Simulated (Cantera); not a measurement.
Predominance diagram of Fe at 950 K against the partial pressures of O₂ and SO₂ (log10, bar). Source: NASA polynomial tables (part measured, part estimated), evaluated in Cantera. Candidates: Fe(α), FeO(s), FeS(s), FeSO₄(s), FeS₂(s), Fe₂O₃(s), Fe₂(SO₄)₃(s), Fe₃O₄(s). Only these pure phases compete in this equilibrium. FeO, FeS: taken at fixed stoichiometry.

Task: Which phase is stable at these pairs, and which metal-bearing vapour leads over it? (-7.3, -6.4); (-16.1, -15.4); (-8.8, -3.9); (-2.9, -10.3); (0, -9); (-4.4, -3.9); (-1.5, -11.6)

Result: 
```
log p(O₂)  log p(SO₂)     phase  chief vapour  log p (bar)
---------  ----------  --------  ------------  -----------
-7.3             -6.4  Fe₂O₃(s)           FeO        -22.2
-16.1           -15.4  Fe₃O₄(s)            Fe        -19.0
-8.8             -3.9  Fe₂O₃(s)           FeO        -21.8
-2.9            -10.3  Fe₂O₃(s)           FeO        -23.3
0                  -9  Fe₂O₃(s)           FeO        -24.0
-4.4             -3.9  Fe₂O₃(s)           FeO        -22.9
-1.5            -11.6  Fe₂O₃(s)           FeO        -23.6
```
